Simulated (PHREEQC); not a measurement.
Dissolve 3.9 mol/kgw KOH, 0.041 mol/kgw Na2B4O7 and 0.0014 mol/kgw H4SiO4 at 25 °C. Closed to the air; pH follows from the charge balance.

All values are PHREEQC results (Pitzer model, pitzer.dat), not measurements.

```json
[
 {"quantity": "pH", "before": "14.99", "after": "14.35"},
 {"quantity": "SI of NaBO2:4H2O (NaBO2:4H2O)", "before": "-2.80", "after": "-3.36"},
 {"quantity": "SI of Boric_acid,s (B(OH)3)", "before": "-6.52", "after": "-6.32"}
]
```

Q: Which change was made?
A. H4SiO4 left out
B. diluted 2-fold with water
C. H4SiO4 from 0.0014 to 0.00014 mol/kgw

A: B, diluted 2-fold with water

This is a speciation only: nothing precipitates in the calculation. In brines, pH and single-ion activities rest on the MacInnes convention.
